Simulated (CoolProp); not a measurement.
A single-stage vapour-compression cycle with the fluid: evaporating at 198.15 K (dew point), condensing at 228.15 K (bubble point), superheat 0 K, subcooling 8 K, compressor efficiency 0.75, no pressure losses. The same conditions are run with several fluids, on thermodynamics alone (safety and materials aside).

Model: reference Helmholtz-energy equation of state of each fluid (C2F6 (R116): Lemmon 2006; hydrogen chloride: Thol 2018; CHF3 (R23): Penoncello 2003; propane: Lemmon 2009; CH3F (R41): Lemmon 2006; fluoroethane (R161): Wu 2012), in CoolProp.

```csv
fluid,cooling COP,pressure ratio,discharge temperature (K),refrigerating effect (kJ/kg),volumetric capacity (kJ/m³)
C2F6 (R116),4.51,?,236.4,94.0,989
hydrogen chloride,?,3.69,312.7,396,1580
CHF3 (R23),4.48,3.91,?,?,1380
propane,4.66,?,?,410,?
CH3F (R41),4.43,3.91,293.3,?,1150
fluoroethane (R161),4.57,5.74,284.5,420,153
```

### Question
What belongs in the gaps?

### Answer

- C2F6 (R116), pressure ratio: 3.77
- hydrogen chloride, cooling COP: 4.35
- CHF3 (R23), discharge temperature (K): 272.5
- CHF3 (R23), refrigerating effect (kJ/kg): 205
- propane, pressure ratio: 4.95
- propane, discharge temperature (K): 263.3
- propane, volumetric capacity (kJ/m³): 200
- CH3F (R41), refrigerating effect (kJ/kg): 437
